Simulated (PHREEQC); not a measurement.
PHREEQC input (Pitzer model, pitzer.dat):

```
SOLUTION 1
  temp 25
  units mol/kgw
  pH 7 charge
  Cl 0.067
  Mg 0.0035
  Ba 0.03
END
```

Output (species under 1e-12 mol/kgw left out):

```
Initial solution 1.

-----------------------------Solution composition------------------------------

	Elements           Molality       Moles

	Ba                3.000e-02   3.000e-02
	Cl                6.700e-02   6.700e-02
	Mg                3.500e-03   3.500e-03

----------------------------Description of solution----------------------------

                                       pH  =   6.954      Charge balance
                                       pe  =   4.000
    Specific Conductance (µS/cm,  25°C)  = 7167
                        Density (g/cm³)  =   1.00281
                               Volume (L)  =   1.00376
                        Activity of water  =   0.998
                 Ionic strength (mol/kgw)  =   1.005e-01
                       Mass of water (kg)  =   1.000e+00
                 Total alkalinity (eq/kg)  =   1.922e-17
                       Temperature (°C)  =  25.00
                  Electrical balance (eq)  =   1.514e-12
 Percent error, 100*(Cat-|An|)/(Cat+|An|)  =   0.00
                               Iterations  =   6
                         Gamma iterations  =   3
                      Osmotic coefficient  =   0.86130
                         Density of water  =   0.99704
                                  Total H  = 1.110124e+02
                                  Total O  = 5.550622e+01

----------------------------Distribution of species----------------------------

                                                    MacInnes  MacInnes
                                MacInnes       Log       Log       Log    mole V
   Species          Molality    Activity  Molality  Activity     Gamma  cm³/mol

   H+              1.426e-07   1.112e-07    -6.846    -6.954    -0.108      0.00
   OH-             1.205e-07   9.088e-08    -6.919    -7.042    -0.123     -3.73
   H2O             5.551e+01   9.984e-01     1.744    -0.001     0.000     18.07
Ba            3.000e-02
   Ba+2            3.000e-02   1.084e-02    -1.523    -1.965    -0.442    -11.99
Cl            6.700e-02
   Cl-             6.700e-02   5.142e-02    -1.174    -1.289    -0.115     18.34
Mg            3.500e-03
   Mg+2            3.500e-03   1.346e-03    -2.456    -2.871    -0.415    -21.13
   MgOH+           2.215e-08   1.877e-08    -7.655    -7.727    -0.072     (0)

------------------------------Saturation indices-------------------------------

  Phase               SI** log IAP   log K(298 K,   1 atm)

  Bischofite      -10.05     -5.45    4.59  MgCl2:6H2O
  Brucite          -6.07    -16.95  -10.88  Mg(OH)2
  H2O(g)           -1.50     -0.00    1.50  H2O
  MgCl2_2H2O      -20.01     -5.45   14.56  MgCl2:2H2O
  MgCl2_4H2O      -12.43     -5.45    6.98  MgCl2:4H2O

**For a gas, SI = log10(fugacity). Fugacity = pressure * phi / 1 atm.
  For ideal gases, phi = 1.
```

Precipitation was switched off in this run. Rows of some solids may be left out of the saturation table. The pe isn't typed and stays at its default of 4, so the indices of metals, sulfur and redox gases mean little.
